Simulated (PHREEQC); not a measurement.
Synthetic water in mg/L, 20 °C, pH 4.09, pe 11.9: Na 150; K 5.37; Ca 731; Mg 152; Cl 619; S(6) as SO4 1920; Pb 276; Zn 76.6; Cu(2) 3.08; Cd 2.6; Ba 2.75.

Valence states are taken as typed.

Equilibrium calculation in PHREEQC: ion-association model, phreeqc.dat.

No solid was allowed to form.

Problem. Predict the ionic strength.

Solution. ionic strength 0.0748 mol/kgw.

Problem. In which forms is Na present?

Solution. Na+ 98 %, NaSO4- 2.3 % of the Na.

Examples of supersaturated solids here: Barite, Anglesite. Others may be too.
